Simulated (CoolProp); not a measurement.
The fluid at 298.15 K and 2.23 MPa (stagnation) flows isentropically through a choked orifice. The same conditions are run with several fluids, on thermodynamics alone (safety and materials aside).

Model: reference Helmholtz-energy equation of state of each fluid (nitrous oxide: Lemmon 2006; dry air: Lemmon 2000; oxygen: Schmidt 1985; methane: Setzmann 1991; CHF3 (R23): Penoncello 2003), in CoolProp. Blends and air are pseudo-pure fits.

| fluid | throat to inlet pressure ratio | mass flux (kg/(m² s)) | throat temperature (K) |
|---|---|---|---|
| nitrous oxide | 0.552 | 6650 | 258.9 |
| dry air | 0.525 | 5270 | 247.4 |
| oxygen | 0.527 | 5540 | 247.8 |
| methane | 0.542 | 3880 | 256.4 |
| CHF3 (R23) | 0.574 | 8400 | 267.7 |
